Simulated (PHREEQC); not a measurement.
Part of a PHREEQC output (ion-association model, phreeqc.dat) (species under 1e-09 mol/kgw left out):

```
Initial solution 1.

-----------------------------Solution composition------------------------------

	Elements           Molality       Moles

	Cl                5.500e-03   5.500e-03
	K                 7.500e-03   7.500e-03
	Na                3.800e-04   3.800e-04
	P                 2.190e-03   2.190e-03

----------------------------Description of solution----------------------------

                                       pH  =   6.050      Charge balance
                                       pe  =   4.000
    Specific Conductance (µS/cm,  30°C)  = 1121
                        Density (g/cm³)  =   0.99612
                               Volume (L)  =   1.00461
                        Activity of water  =   1.000
                 Ionic strength (mol/kgw)  =   8.068e-03
                       Mass of water (kg)  =   1.000e+00
                 Total alkalinity (eq/kg)  =   1.900e-04
                       Temperature (°C)  =  30.00
                  Electrical balance (eq)  =  -2.191e-18
 Percent error, 100*(Cat-|An|)/(Cat+|An|)  =  -0.00
                               Iterations  =   9
                                  Total H  = 1.110166e+02
                                  Total O  = 5.551498e+01

----------------------------Distribution of species----------------------------

                                               Log       Log       Log    mole V
   Species          Molality    Activity  Molality  Activity     Gamma  cm³/mol

   H+              9.693e-07   8.911e-07    -6.014    -6.050    -0.036      0.00
   OH-             1.814e-08   1.647e-08    -7.741    -7.783    -0.042     -3.88
   H2O             5.551e+01   9.997e-01     1.744    -0.000     0.000     18.09
Cl            5.500e-03
   Cl-             5.500e-03   4.998e-03    -2.260    -2.301    -0.042     18.25
K             7.500e-03
   K+              7.498e-03   6.811e-03    -2.125    -2.167    -0.042      9.21
   KHPO4-          1.901e-06   1.734e-06    -5.721    -5.761    -0.040     37.84
Na            3.800e-04
   Na+             3.799e-04   3.460e-04    -3.420    -3.461    -0.041     -1.15
   NaHPO4-         9.657e-08   8.810e-08    -7.015    -7.055    -0.040     33.95
P             2.190e-03
   H2PO4-          1.999e-03   1.823e-03    -2.699    -2.739    -0.040     33.15
   HPO4-2          1.892e-04   1.306e-04    -3.723    -3.884    -0.161      6.76
   KHPO4-          1.901e-06   1.734e-06    -5.721    -5.761    -0.040     37.84
   H3PO4           2.532e-07   2.537e-07    -6.597    -6.596     0.001     47.66
   NaHPO4-         9.657e-08   8.810e-08    -7.015    -7.055    -0.040     33.95

------------------------------Saturation indices-------------------------------

  Phase               SI** log IAP   log K(303 K,   1 atm)

  H2(g)           -20.16    -23.27   -3.11  H2
  H2O(g)           -1.38     -0.00    1.38  H2O
  Halite           -7.34     -5.76    1.57  NaCl
  O2(g)           -41.32    -44.25   -2.93  O2
  Sylvite          -5.39     -4.47    0.92  KCl

**For a gas, SI = log10(fugacity). Fugacity = pressure * phi / 1 atm.
  For ideal gases, phi = 1.
```

Problem. What share of the P does its main species hold, and what mean charge does dissolved P carry?

Solution. H2PO4- holds 91 % of the P; over all its species the charge per P is -1.09.

This is a speciation only: nothing precipitates in the calculation. Rows of some solids may be left out of the saturation table. The pe isn't typed and stays at its default of 4, so the indices of metals, sulfur and redox gases mean little.
